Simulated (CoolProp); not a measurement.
The fluid at 298.15 K and 2.51 MPa flows at 20 m/s in a round tube of 12.7 mm bore and 45 µm roughness, fully developed (64/Re and Nu = 3.66 if laminar; Colebrook and Gnielinski if turbulent). The same conditions are run with several fluids, on thermodynamics alone (safety and materials aside).

The numbers come from the reference Helmholtz-energy equation of state of each fluid (R1234yf: Lemmon 2022; n-nonane: Lemmon 2006; R404A: Lemmon 2003; ethylbenzene: Zhou 2012; R236EA: Rui 2013) in CoolProp. Blends and air are pseudo-pure fits.

```
fluid         Reynolds number  Darcy friction factor  pressure drop (Pa/m)  heat-transfer coefficient (W/(m² K))  mass flow (kg/h)
------------  ---------------  ---------------------  --------------------  ------------------------------------  ----------------
R1234yf               1840000                 0.0275                478000                                 55400             10100
n-nonane               271000                 0.0279                314000                                 26800              6530
R404A                 2050000                 0.0275                458000                                 62400              9650
ethylbenzene           352000                 0.0278                378000                                 31000              7880
R236EA                 912000                 0.0276                623000                                 44700             13100
```

Transport values come from each fluid's own correlations; those of R1234yf, ethylbenzene, R236EA are estimates that may be off by 10 % or more.
